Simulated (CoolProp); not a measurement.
A single-stage vapour-compression cycle with the fluid: evaporating at 302.15 K (dew point), condensing at 361.15 K (bubble point), superheat 10 K, subcooling 5 K, compressor efficiency 0.8, no pressure losses. The same conditions are run with several fluids, on thermodynamics alone (safety and materials aside).

Computed with CoolProp (reference Helmholtz-energy equation of state of each fluid (n-pentane: Thol 2019; R1336mzz(E): Akasaka 2023; R134a: Tillner-Roth 1994; isopentane: Lemmon 2006; R1234ze(E): Thol 2016)).

Q: Rank n-pentane, R1336mzz(E), R134a, isopentane, R1234ze(E) by cooling COP, highest first.

A: n-pentane (3.21), isopentane (3.15), R1336mzz(E) (2.78), R1234ze(E) (2.63), R134a (2.57)

```json
[
 {"fluid": "n-pentane", "pressure ratio": "5.67", "discharge temperature (K)": "361.5", "refrigerating effect (kJ/kg)": "247", "volumetric capacity (kJ/m³)": "562"},
 {"fluid": "R1336mzz(E)", "pressure ratio": "5.16", "discharge temperature (K)": "362.9", "refrigerating effect (kJ/kg)": "80.4", "volumetric capacity (kJ/m³)": "1220"},
 {"fluid": "R134a", "pressure ratio": "4.16", "discharge temperature (K)": "381.0", "refrigerating effect (kJ/kg)": "97.5", "volumetric capacity (kJ/m³)": "3350"},
 {"fluid": "isopentane", "pressure ratio": "5.24", "discharge temperature (K)": "361.2", "refrigerating effect (kJ/kg)": "227", "volumetric capacity (kJ/m³)": "694"},
 {"fluid": "R1234ze(E)", "pressure ratio": "4.23", "discharge temperature (K)": "373.3", "refrigerating effect (kJ/kg)": "91.2", "volumetric capacity (kJ/m³)": "2560"}
]
```

The compression ends wet for: isopentane.
